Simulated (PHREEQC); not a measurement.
A solution holds 0.025 mol H3BO3, 0.21 mol NH4HCO3, 0.0014 mol NaOH and 0.00089 mol K2SiO3 per kg of water, at 25 °C. Closed to the air; pH follows from the charge balance.

Computed with PHREEQC (ion-association model, phreeqc.dat).

**Question.** Give the saturation index SI = log(IAP/K) of Chalcedony (SiO2), Quartz (SiO2), SiO2(a) (SiO2), before anything precipitates. Which could form?

**Answer.** Chalcedony +0.52; Quartz +0.95; SiO2(a) -0.32. Supersaturated: Chalcedony, Quartz. (pH 7.83.)

Carbamate, which ammonia and carbonate form, is missing from the database.
